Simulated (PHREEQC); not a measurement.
PHREEQC input (ion-association model, phreeqc.dat):

```
SOLUTION 1
  temp 20
  units mol/kgw
  pH 7 charge
  F 0.194
  N(-3) 0.13
  Si 6e-06
  S(6) 0.024
  Li 0.0027
END
```

Output:

```
Initial solution 1.

-----------------------------Solution composition------------------------------

	Elements           Molality       Moles

	F                 1.940e-01   1.940e-01
	Li                2.700e-03   2.700e-03
	N(-3)             1.300e-01   1.300e-01
	S(6)              2.400e-02   2.400e-02
	Si                6.000e-06   6.000e-06

----------------------------Description of solution----------------------------

                                       pH  =   2.877      Charge balance
                                       pe  =   4.000
    Specific Conductance (µS/cm,  20°C)  = 11180
                        Density (g/cm³)  =   1.00246
                               Volume (L)  =   1.00599
                        Activity of water  =   0.994
                 Ionic strength (mol/kgw)  =   1.422e-01
                       Mass of water (kg)  =   1.000e+00
                 Total alkalinity (eq/kg)  =  -1.093e-01
                       Temperature (°C)  =  20.00
                  Electrical balance (eq)  =  -5.217e-15
 Percent error, 100*(Cat-|An|)/(Cat+|An|)  =  -0.00
                               Iterations  =  21
                                  Total H  = 1.116417e+02
                                  Total O  = 5.560222e+01

----------------------------Distribution of species----------------------------

                                               Log       Log       Log    mole V
   Species          Molality    Activity  Molality  Activity     Gamma  cm³/mol

   H+              1.635e-03   1.328e-03    -2.786    -2.877    -0.090      0.00
   OH-             6.964e-12   5.125e-12   -11.157   -11.290    -0.133     -3.86
   H2O             5.551e+01   9.945e-01     1.744    -0.002     0.000     18.05
F             1.940e-01
   HF              8.599e-02   8.885e-02    -1.066    -1.051     0.014     12.26
   F-              6.625e-02   4.876e-02    -1.179    -1.312    -0.133     -1.08
   HF2-            2.086e-02   1.594e-02    -1.681    -1.798    -0.117     22.12
   SiF6-2          6.000e-06   2.026e-06    -5.222    -5.693    -0.471     43.47
H(0)          2.543e-17
   H2              1.272e-17   1.314e-17   -16.896   -16.881     0.014     28.61
Li            2.700e-03
   Li+             2.639e-03   2.051e-03    -2.579    -2.688    -0.110     -0.96
   LiSO4-          6.076e-05   4.631e-05    -4.216    -4.334    -0.118     (0)
N(-3)         1.300e-01
   NH4+            1.224e-01   8.749e-02    -0.912    -1.058    -0.146     18.04
   NH4SO4-         7.632e-03   5.831e-03    -2.117    -2.234    -0.117     36.75
   NH3             2.536e-08   2.620e-08    -7.596    -7.582     0.014     24.19
O(0)          0.000e+00
   O2              0.000e+00   0.000e+00   -60.277   -60.263     0.014     29.98
S(6)          2.400e-02
   SO4-2           1.552e-02   5.173e-03    -1.809    -2.286    -0.477     15.04
   NH4SO4-         7.632e-03   5.831e-03    -2.117    -2.234    -0.117     36.75
   HSO4-           7.859e-04   6.004e-04    -3.105    -3.222    -0.117     40.21
   LiSO4-          6.076e-05   4.631e-05    -4.216    -4.334    -0.118     (0)
Si            6.000e-06
   SiF6-2          6.000e-06   2.026e-06    -5.222    -5.693    -0.471     43.47
   H4SiO4          1.897e-17   1.961e-17   -16.722   -16.708     0.014     52.53
   H3SiO4-         2.439e-24   1.818e-24   -23.613   -23.740    -0.128     28.15
   H2SiO4-2        1.909e-34   6.658e-35   -33.719   -34.177    -0.458     (0)

------------------------------Saturation indices-------------------------------

  Phase               SI** log IAP   log K(293 K,   1 atm)

  Chalcedony      -13.09    -16.70   -3.61  SiO2
  H2(g)           -13.79    -16.88   -3.09  H2
  H2O(g)           -1.64     -0.00    1.63  H2O
  NH3(g)           -9.48     -7.58    1.90  NH3
  O2(g)           -57.41    -60.26   -2.85  O2
  Quartz          -12.65    -16.70   -4.06  SiO2
  SiO2(a)         -13.95    -16.70   -2.75  SiO2

**For a gas, SI = log10(fugacity). Fugacity = pressure * phi / 1 atm.
  For ideal gases, phi = 1.
```

Precipitation was switched off in this run. SiF6-2 is the database's only silicon fluoride. Rows of some solids may be left out of the saturation table. The pe isn't typed and stays at its default of 4, so the indices of metals, sulfur and redox gases mean little. The printed conductance leaves out ions that have no diffusion coefficient in the database.
